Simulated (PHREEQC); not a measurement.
## Copper plating or etch bath: speciation

A solution holds 0.45 mol Cu(NO3)2 and 0.021 mol NaCl per kg of water, at 25 °C. Closed to the air; pH follows from the charge balance.

The numbers come from PHREEQC with the ion-association model, wateq4f.dat.

Question: Give the saturation index SI = log(IAP/K) of Cu(OH)2 (Cu(OH)2), Atacamite (Cu2(OH)3Cl), Cu2(OH)3NO3 (Cu2(OH)3NO3), Halite (NaCl), Tenorite (CuO), before anything precipitates. Which could form?

Answer: Cu(OH)2 -1.71; Atacamite +0.52; Cu2(OH)3NO3 +0.30; Halite -5.39; Tenorite -0.68. Supersaturated: Atacamite, Cu2(OH)3NO3. (pH 4.01.)

The ionic strength is past about 0.7 mol/kgw, beyond the range of this activity model, so the values are rough.

A positive SI says that a solid can form, not how fast.
